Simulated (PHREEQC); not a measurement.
Part of a PHREEQC output (ion-association model, wateq4f.dat) (species under 1e-09 mol/kgw left out):

```
Initial solution 1.

-----------------------------Solution composition------------------------------

	Elements           Molality       Moles

	B                 1.200e-02   1.200e-02
	Cd                7.300e-03   7.300e-03
	Cl                3.360e-02   3.360e-02

----------------------------Description of solution----------------------------

                                       pH  =   1.781      Charge balance
                                       pe  =   4.000
                        Activity of water  =   0.999
                 Ionic strength (mol/kgw)  =   3.172e-02
                       Mass of water (kg)  =   1.000e+00
                 Total alkalinity (eq/kg)  =  -1.900e-02
                       Temperature (°C)  =  25.00
                  Electrical balance (eq)  =   9.820e-15
 Percent error, 100*(Cat-|An|)/(Cat+|An|)  =   0.00
                               Iterations  =   9
                                  Total H  = 1.110674e+02
                                  Total O  = 5.554222e+01

----------------------------Distribution of species----------------------------

                                               Log       Log       Log    mole V
   Species          Molality    Activity  Molality  Activity     Gamma  cm³/mol

   H+              1.900e-02   1.657e-02    -1.721    -1.781    -0.060      0.00
   H2O             5.551e+01   9.989e-01     1.744    -0.000     0.000     18.07
B             1.200e-02
   H3BO3           1.200e-02   1.209e-02    -1.921    -1.918     0.003     (0)
Cd            7.300e-03
   CdCl+           4.061e-03   3.439e-03    -2.391    -2.464    -0.072     (0)
   Cd+2            2.887e-03   1.484e-03    -2.540    -2.829    -0.289     (0)
   CdCl2           3.453e-04   3.478e-04    -3.462    -3.459     0.003     (0)
   CdCl3-          6.287e-06   5.324e-06    -5.202    -5.274    -0.072     (0)
Cl            3.360e-02
   Cl-             2.883e-02   2.426e-02    -1.540    -1.615    -0.075     (0)
   CdCl+           4.061e-03   3.439e-03    -2.391    -2.464    -0.072     (0)
   CdCl2           3.453e-04   3.478e-04    -3.462    -3.459     0.003     (0)
   CdCl3-          6.287e-06   5.324e-06    -5.202    -5.274    -0.072     (0)

------------------------------Saturation indices-------------------------------

  Phase               SI** log IAP   log K(298 K,   1 atm)

  Cd(BO2)2        -12.94     -3.10    9.84  Cd(BO2)2
  Cd(gamma)       -24.42    -10.83   13.59  Cd
  Cd(OH)2         -12.92      0.73   13.65  Cd(OH)2
  Cd(OH)2(a)      -13.00      0.73   13.73  Cd(OH)2
  CdCl2            -5.38     -6.06   -0.68  CdCl2
  CdCl2:2.5H2O     -4.12     -6.06   -1.94  CdCl2:2.5H2O
  CdCl2:H2O        -4.35     -6.06   -1.71  CdCl2:H2O
  CdMetal         -24.32    -10.83   13.49  Cd
  CdOHCl           -6.18     -2.66    3.52  CdOHCl
  H2(g)           -11.56    -14.71   -3.15  H2
  H2O(g)           -1.51     -0.00    1.51  H2O
  Monteponite     -13.04      0.73   13.77  CdO
  O2(g)           -60.07    -62.96   -2.89  O2

**For a gas, SI = log10(fugacity). Fugacity = pressure * phi / 1 atm.
  For ideal gases, phi = 1.
```

What share of the Cd does its main species hold, and what mean charge does dissolved Cd carry?

CdCl+ holds 56 % of the Cd; over all its species the charge per Cd is 1.35.

This is a speciation only: nothing precipitates in the calculation. Rows of some solids may be left out of the saturation table. The pe isn't typed and stays at its default of 4, so the indices of metals, sulfur and redox gases mean little.
